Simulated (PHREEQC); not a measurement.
0.03 g of hydrous ferric oxide (600 m²/g; 0.2 weak and 0.005 strong sites per Fe, Dzombak-Morel constants, diffuse double layer) in 1 kg of water with 0.3 mol/kgw of an inert sodium salt and 7.4e-05 mmol/kgw CaCl2 and 0.00022 mmol/kgw PbCl2, at 25 °C; the pH is set by adding NaOH or the inert anion's acid. Oxygen alone is held at its pressure in air (log pO2 = -0.68). CO2 from the air is kept out. Nothing may precipitate in this run.

Base run: PHREEQC, ion-association model, wateq4f.dat. Each further column changes one thing. The table gives Ca sorbed (%).

```json
[
 {"pH": "3", "base": "0.0", "no electrostatic term (-no_edl)": "0.0", "background salt from 0.3 to 0.03 mol/kgw": "0.0", "oxide from 0.03 to 0.15 g/kgw": "0.0", "9.7e-06 mol/kgw NaAsO2 added": "0.0"},
 {"pH": "3.5", "base": "0.0", "no electrostatic term (-no_edl)": "0.0", "background salt from 0.3 to 0.03 mol/kgw": "0.0", "oxide from 0.03 to 0.15 g/kgw": "0.0", "9.7e-06 mol/kgw NaAsO2 added": "0.0"},
 {"pH": "4", "base": "0.0", "no electrostatic term (-no_edl)": "0.0", "background salt from 0.3 to 0.03 mol/kgw": "0.0", "oxide from 0.03 to 0.15 g/kgw": "0.0", "9.7e-06 mol/kgw NaAsO2 added": "0.0"},
 {"pH": "5", "base": "0.0", "no electrostatic term (-no_edl)": "0.0", "background salt from 0.3 to 0.03 mol/kgw": "0.0", "oxide from 0.03 to 0.15 g/kgw": "0.0", "9.7e-06 mol/kgw NaAsO2 added": "0.0"},
 {"pH": "5.5", "base": "0.0", "no electrostatic term (-no_edl)": "0.1", "background salt from 0.3 to 0.03 mol/kgw": "0.0", "oxide from 0.03 to 0.15 g/kgw": "0.0", "9.7e-06 mol/kgw NaAsO2 added": "0.0"},
 {"pH": "6", "base": "0.0", "no electrostatic term (-no_edl)": "[?]", "background salt from 0.3 to 0.03 mol/kgw": "0.0", "oxide from 0.03 to 0.15 g/kgw": "0.0", "9.7e-06 mol/kgw NaAsO2 added": "0.0"},
 {"pH": "6.5", "base": "0.0", "no electrostatic term (-no_edl)": "0.5", "background salt from 0.3 to 0.03 mol/kgw": "0.0", "oxide from 0.03 to 0.15 g/kgw": "0.1", "9.7e-06 mol/kgw NaAsO2 added": "0.0"},
 {"pH": "7.5", "base": "0.4", "no electrostatic term (-no_edl)": "2.4", "background salt from 0.3 to 0.03 mol/kgw": "0.5", "oxide from 0.03 to 0.15 g/kgw": "2.3", "9.7e-06 mol/kgw NaAsO2 added": "0.4"},
 {"pH": "8", "base": "2.2", "no electrostatic term (-no_edl)": "3.1", "background salt from 0.3 to 0.03 mol/kgw": "3.7", "oxide from 0.03 to 0.15 g/kgw": "[?]", "9.7e-06 mol/kgw NaAsO2 added": "2.2"},
 {"pH": "8.5", "base": "10.8", "no electrostatic term (-no_edl)": "3.3", "background salt from 0.3 to 0.03 mol/kgw": "[?]", "oxide from 0.03 to 0.15 g/kgw": "40.5", "9.7e-06 mol/kgw NaAsO2 added": "10.2"},
 {"pH": "9", "base": "37.8", "no electrostatic term (-no_edl)": "3.0", "background salt from 0.3 to 0.03 mol/kgw": "68.5", "oxide from 0.03 to 0.15 g/kgw": "77.5", "9.7e-06 mol/kgw NaAsO2 added": "[?]"},
 {"pH": "10", "base": "91.5", "no electrostatic term (-no_edl)": "2.4", "background salt from 0.3 to 0.03 mol/kgw": "98.9", "oxide from 0.03 to 0.15 g/kgw": "[?]", "9.7e-06 mol/kgw NaAsO2 added": "90.5"},
 {"pH": "10.5", "base": "97.3", "no electrostatic term (-no_edl)": "2.3", "background salt from 0.3 to 0.03 mol/kgw": "99.8", "oxide from 0.03 to 0.15 g/kgw": "99.5", "9.7e-06 mol/kgw NaAsO2 added": "[?]"},
 {"pH": "11", "base": "99.0", "no electrostatic term (-no_edl)": "2.3", "background salt from 0.3 to 0.03 mol/kgw": "[?]", "oxide from 0.03 to 0.15 g/kgw": "99.8", "9.7e-06 mol/kgw NaAsO2 added": "98.9"}
]
```

Task: Fill in the missing entries.

Result: 
- 6, no electrostatic term (-no_edl): 0.2
- 8, oxide from 0.03 to 0.15 g/kgw: 11.2
- 8.5, background salt from 0.3 to 0.03 mol/kgw: 22.8
- 9, 9.7e-06 mol/kgw NaAsO2 added: 35.0
- 10, oxide from 0.03 to 0.15 g/kgw: 98.4
- 10.5, 9.7e-06 mol/kgw NaAsO2 added: 97.1
- 11, background salt from 0.3 to 0.03 mol/kgw: 99.9

The oxide is taken as insoluble; below pH 4 it would dissolve.
